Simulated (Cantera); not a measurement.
Standard-state values (1 bar) from the NASA 1993 polynomials, evaluated with Cantera. Values are per mole of reaction as written; species without (g) are pure solids or liquids, kept so even where they would boil at 1 bar. TiO: taken at fixed stoichiometry.

N2(g) + TiO = Ti + N2O(g), with ΔH° = 624.3 kJ and ΔS° = 24.3 J/K at 300 K.

**Question.** How far is the shortcut ΔG° ≈ ΔH°(300 K) − T·ΔS°(300 K) from the full temperature-dependent value at 1898, 1973, 2048, 2123, 2198, 2273, 2348 K?

**Answer.** 
| T (K) | shortcut (kJ) | full (kJ) | difference (kJ) | difference in log10 K | condensed phases |
|---|---|---|---|---|---|
| 1898 | 578.1 | 587.1 | -9.0 | 0.25 | TiO(s), Ti(β) |
| 1973 | 576.3 | 585.9 | -9.6 | 0.25 | TiO(s), Ti(l) |
| 2048 | 574.5 | 584.9 | -10.4 | 0.27 | TiO(l), Ti(l) |
| 2123 | 572.7 | 584.9 | -12.2 | 0.30 | TiO(l), Ti(l) |
| 2198 | 570.8 | 584.9 | -14.0 | 0.33 | TiO(l), Ti(l) |
| 2273 | 569.0 | 584.8 | -15.8 | 0.36 | TiO(l), Ti(l) |
| 2348 | 567.2 | 584.8 | -17.6 | 0.39 | TiO(l), Ti(l) |
The shortcut ignores heat capacities and the phase changes listed.
